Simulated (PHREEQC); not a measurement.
PHREEQC input (ion-association model, wateq4f.dat):

```
SOLUTION 1
  temp 25
  units mol/kgw
  pH 7 charge
  As(5) 0.00032
  Na 0.00097
  N(-3) 0.056
  Cl 0.00033
END
```

Output:

```
Initial solution 1.

-----------------------------Solution composition------------------------------

	Elements           Molality       Moles

	As(5)             3.200e-04   3.200e-04
	Cl                3.300e-04   3.300e-04
	N(-3)             5.600e-02   5.600e-02
	Na                9.700e-04   9.700e-04

----------------------------Description of solution----------------------------

                                       pH  =  10.977      Charge balance
                                       pe  =   4.000
                        Activity of water  =   0.999
                 Ionic strength (mol/kgw)  =   2.503e-03
                       Mass of water (kg)  =   1.000e+00
                 Total alkalinity (eq/kg)  =   5.632e-02
                       Temperature (°C)  =  25.00
                  Electrical balance (eq)  =   1.672e-14
 Percent error, 100*(Cat-|An|)/(Cat+|An|)  =   0.00
                               Iterations  =   9
                                  Total H  = 1.111828e+02
                                  Total O  = 5.550850e+01

----------------------------Distribution of species----------------------------

                                               Log       Log       Log    mole V
   Species          Molality    Activity  Molality  Activity     Gamma  cm³/mol

   OH-             1.003e-03   9.490e-04    -2.999    -3.023    -0.024     (0)
   H+              1.109e-11   1.054e-11   -10.955   -10.977    -0.022      0.00
   H2O             5.551e+01   9.990e-01     1.744    -0.000     0.000     18.07
As(5)         3.200e-04
   HAsO4-2         2.500e-04   2.006e-04    -3.602    -3.698    -0.096     (0)
   AsO4-3          6.995e-05   4.261e-05    -4.155    -4.370    -0.215     (0)
   H2AsO4-         3.228e-08   3.055e-08    -7.491    -7.515    -0.024     (0)
   H3AsO4          6.420e-17   6.424e-17   -16.192   -16.192     0.000     (0)
Cl            3.300e-04
   Cl-             3.300e-04   3.122e-04    -3.481    -3.506    -0.024     (0)
H(0)          1.571e-33
   H2              7.857e-34   7.861e-34   -33.105   -33.104     0.000     (0)
N(-3)         5.600e-02
   NH3             5.493e-02   5.493e-02    -1.260    -1.260     0.000     (0)
   NH4+            1.073e-03   1.016e-03    -2.969    -2.993    -0.024     (0)
Na            9.700e-04
   Na+             9.700e-04   9.184e-04    -3.013    -3.037    -0.024     (0)
O(0)          1.346e-26
   O2              6.728e-27   6.732e-27   -26.172   -26.172     0.000     (0)

------------------------------Saturation indices-------------------------------

  Phase               SI** log IAP   log K(298 K,   1 atm)

  As2O5(cr)       -40.61    -32.38    8.23  As2O5
  H2(g)           -29.95    -33.10   -3.15  H2
  H2O(g)           -1.51     -0.00    1.51  H2O
  Halite           -8.12     -6.54    1.58  NaCl
  NH3(g)           -3.03     -1.26    1.77  NH3
  O2(g)           -23.28    -26.17   -2.89  O2

**For a gas, SI = log10(fugacity). Fugacity = pressure * phi / 1 atm.
  For ideal gases, phi = 1.
```

This is a speciation only: nothing precipitates in the calculation. Species that the database lacks are ignored. Rows of some solids may be left out of the saturation table. The pe isn't typed and stays at its default of 4, so the indices of metals, sulfur and redox gases mean little.
